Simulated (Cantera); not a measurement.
An isothermal, constant-pressure homogeneous reactor starts with CH₂O : O₂ : N₂ = 0.004 : 0.05 : 1 (molar parts), equivalence ratio 0.080, at 1075 K and 750 Torr.

Computed with Cantera and GRI-Mech 3.0 (53 species, 325 reactions).

x: mole fraction; the columns are a selection and need not sum to one.

```csv
t (s),x CH₂O,x O₂,x C₂H₂,x H,x H₂O₂
0.000700,0.00379,0.0474,<1e-12,1.16e-9,6.98e-7
0.00309,0.00375,0.0474,<1e-12,___,___
0.0136,0.00106,0.0459,<1e-12,1.99e-7,0.000283
0.0600,<1e-12,0.0445,<1e-12,___,___
0.265,<1e-12,0.0438,<1e-12,3.70e-8,3.13e-8
1.17,<1e-12,0.0436,<1e-12,6.06e-10,1.14e-9
5.14,<1e-12,0.0436,<1e-12,3.69e-12,6.44e-11
22.7,<1e-12,0.0436,<1e-12,<1e-12,1.56e-11
100,<1e-12,0.0436,<1e-12,<1e-12,8.01e-12
```

Question: Complete the blanks.

Answer: 
- 0.00309, x H: 9.47e-9
- 0.00309, x H₂O₂: 1.75e-5
- 0.0600, x H: 4.11e-7
- 0.0600, x H₂O₂: 1.53e-7
